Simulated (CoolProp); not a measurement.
A single-stage vapour-compression cycle with diethyl ether: evaporating at 313.15 K (dew point), condensing at 377.15 K (bubble point), superheat 8 K, subcooling 5 K, compressor efficiency 0.7, no pressure losses. Each further row changes one setting.

Model: reference Helmholtz-energy equation of state, Thol 2014, in CoolProp.

| case | cooling COP | pressure ratio | discharge temperature (K) | refrigerating effect (kJ/kg) | volumetric capacity (kJ/m³) |
|---|---|---|---|---|---|
| as stated | 2.53 | 5.83 | 380.1 | 219 | 784 |
| evaporating temperature 318.15 K | 2.87 | 4.93 | 380.0 | 227 | 950 |
| condensing temperature 372.15 K | 2.85 | 5.20 | 376.0 | 232 | 831 |
| subcooling 10 K | 2.68 | 5.83 | 380.1 | 232 | 831 |
| superheat 18 K | 2.61 | 5.83 | 390.2 | 237 | 818 |
| compressor efficiency 0.6 | 2.17 | 5.83 | 386.7 | 219 | 784 |
